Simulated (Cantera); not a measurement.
A closed system holds: 1 mol CF₄, 2 mol HCl, 0.069 mol H₂, at 923.15 K and 0.0320 bar.

Method: chemical equilibrium by Gibbs-energy minimisation in Cantera with the NASA 1993 tables (ideal gas, pure condensed phases). Candidate condensed phases: C, C₆H₆, C₇H₈, C₈H₁₈; 118 gas species. Gases not in the tables: C₂F₆ and larger saturated fluorocarbons. Equilibrium is a limit: real reactors are often held back by kinetics, nucleation or transport.

Base state: HCl 0.463, CF₄ 0.254, HF 0.200, Cl₂ 0.0743, CClF₃ 0.00785, CCl₂F₂ 0.000345, Cl 0.000171, CCl₃F 1.59e-5 (mole fractions); condensed: C(graphite).

Q: What changes in the equilibrium state with this change: CF₄ replaced by CHF₃?

A: 
```csv
species,before,after
HCl,0.463,0.509
HF,0.200,0.354
CF₄,0.254,0.116
Cl₂,0.0743,0.0193
CCl₃F,1.59e-5,1.74e-6
CCl₂F₂,0.000345,6.07e-5
CClF₃,0.00785,0.00222
Cl,0.000171,8.71e-5
"C(graphite), mol",0.154,0.570
```

Q: What changes in the equilibrium state with this change: pressure from 0.0320 bar to 0.180 bar?

A: 
```
species             before    after
----------------  --------  -------
HCl                  0.463    0.504
CF₄                  0.254    0.264
HF                   0.200    0.166
Cl₂                 0.0743   0.0551
CClF₃              0.00785   0.0107
Cl                0.000171  6.20e-5
CCl₃F              1.59e-5  3.75e-5
C(graphite), mol     0.154    0.123
```
